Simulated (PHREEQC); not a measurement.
PHREEQC input (ion-association model, phreeqc.dat):

```
SOLUTION 1
  temp 20
  units mol/kgw
  pH 7 charge
  Cl 0.274
  Zn 0.049
  Cu(2) 0.088
END
```

Output (species under 1e-08 mol/kgw left out):

```
Initial solution 1.

-----------------------------Solution composition------------------------------

	Elements           Molality       Moles

	Cl                2.740e-01   2.740e-01
	Cu(2)             8.800e-02   8.800e-02
	Zn                4.900e-02   4.900e-02

----------------------------Description of solution----------------------------

                                       pH  =   4.377      Charge balance
                                       pe  =   4.000
    Specific Conductance (µS/cm,  20°C)  = 19059
                        Density (g/cm³)  =   1.01494
                               Volume (L)  =   1.00352
                        Activity of water  =   0.993
                 Ionic strength (mol/kgw)  =   3.733e-01
                       Mass of water (kg)  =   1.000e+00
                 Total alkalinity (eq/kg)  =   2.423e-10
                       Temperature (°C)  =  20.00
                  Electrical balance (eq)  =   4.292e-10
 Percent error, 100*(Cat-|An|)/(Cat+|An|)  =   0.00
                               Iterations  =  10
                                  Total H  = 1.110125e+02
                                  Total O  = 5.550627e+01

----------------------------Distribution of species----------------------------

                                               Log       Log       Log    mole V
   Species          Molality    Activity  Molality  Activity     Gamma  cm³/mol

   H+              5.417e-05   4.202e-05    -4.266    -4.377    -0.110      0.00
   H2O             5.551e+01   9.933e-01     1.744    -0.003     0.000     18.05
Cl            2.740e-01
   Cl-             2.541e-01   1.708e-01    -0.595    -0.768    -0.173     18.42
   CuCl+           1.113e-02   7.498e-03    -1.953    -2.125    -0.172      2.77
   ZnCl+           5.599e-03   3.772e-03    -2.252    -2.423    -0.172    -20.14
   ZnCl2           6.065e-04   6.609e-04    -3.217    -3.180     0.037    112.53
   CuCl2           5.973e-04   6.509e-04    -3.224    -3.186     0.037     24.79
   ZnCl3-          1.824e-04   1.228e-04    -3.739    -3.911    -0.172     14.09
   ZnCl4-2         4.188e-05   1.010e-05    -4.378    -4.996    -0.618    147.64
   ZnOHCl          1.260e-06   1.373e-06    -5.900    -5.862     0.037     (0)
   CuCl3-          5.351e-07   3.605e-07    -6.272    -6.443    -0.172     (0)
Cu(2)         8.800e-02
   Cu+2            7.622e-02   2.092e-02    -1.118    -1.679    -0.561    -25.56
   CuCl+           1.113e-02   7.498e-03    -1.953    -2.125    -0.172      2.77
   CuCl2           5.973e-04   6.509e-04    -3.224    -3.186     0.037     24.79
   Cu2(OH)2+2      2.244e-05   6.460e-06    -4.649    -5.190    -0.541     (0)
   CuOH+           7.342e-06   4.946e-06    -5.134    -5.306    -0.172     (0)
   CuCl3-          5.351e-07   3.605e-07    -6.272    -6.443    -0.172     (0)
   Cu(OH)2         2.242e-07   2.443e-07    -6.649    -6.612     0.037     (0)
Zn            4.900e-02
   Zn+2            4.257e-02   1.027e-02    -1.371    -1.989    -0.618    -24.01
   ZnCl+           5.599e-03   3.772e-03    -2.252    -2.423    -0.172    -20.14
   ZnCl2           6.065e-04   6.609e-04    -3.217    -3.180     0.037    112.53
   ZnCl3-          1.824e-04   1.228e-04    -3.739    -3.911    -0.172     14.09
   ZnCl4-2         4.188e-05   1.010e-05    -4.378    -4.996    -0.618    147.64
   ZnOHCl          1.260e-06   1.373e-06    -5.900    -5.862     0.037     (0)
   ZnOH+           2.470e-07   1.809e-07    -6.607    -6.742    -0.135     (0)

------------------------------Saturation indices-------------------------------

  Phase               SI** log IAP   log K(293 K,   1 atm)

  H2(g)           -16.79    -19.88   -3.09  H2
  H2O(g)           -1.64     -0.00    1.63  H2O
  O2(g)           -51.41    -54.26   -2.85  O2
  Zn(OH)2(e)       -4.74      6.76   11.50  Zn(OH)2

**For a gas, SI = log10(fugacity). Fugacity = pressure * phi / 1 atm.
  For ideal gases, phi = 1.
```

No solid was allowed to form. Complexes and solids missing from the database can't appear. Rows of some solids may be left out of the saturation table. The pe isn't typed and stays at its default of 4, so the indices of metals, sulfur and redox gases mean little. The printed conductance leaves out ions that have no diffusion coefficient in the database.
